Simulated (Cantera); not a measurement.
Predominance diagram of Mg at 377 °C against the partial pressures of O₂ and Cl₂ (log10, bar). Standard-state values (1 bar) from the NASA 1993 polynomials, evaluated with Cantera. Candidates: Mg(s), MgCl₂(s), MgO(s). Only these pure phases compete in this equilibrium. Not in the tables: oxide halides.

```
log p(Cl₂) \ log p(O₂)
        columns: -33, -31.1, -29.1, -27.2, -25.2, -23.3, -21.4, -19.4, -17.5, -15.5, -13.6, -11.6, -9.7, -7.8, -5.8, -3.9, -1.9, 0
      0  A A A A A A A A A A A A A A A A A A
   -4.4  A A A A A A A A A A A A A B B B B B
   -8.9  A A A A A A A A A B B B B B B B B B
  -13.3  A A A A B B B B B B B B B B B B B B
  -17.7  B B B B B B B B B B B B B B B B B B
  -22.1  B B B B B B B B B B B B B B B B B B
  -26.6  B B B B B B B B B B B B B B B B B B
    -31  B B B B B B B B B B B B B B B B B B
  -35.4  B B B B B B B B B B B B B B B B B B
  -39.9  B B B B B B B B B B B B B B B B B B
  -44.3  B B B B B B B B B B B B B B B B B B
  -48.7  B B B B B B B B B B B B B B B B B B
  -53.1  B B B B B B B B B B B B B B B B B B
  -57.6  B B B B B B B B B B B B B B B B B B
    -62  B B B B B B B B B B B B B B B B B B
```

A: MgCl₂(s); B: MgO(s).
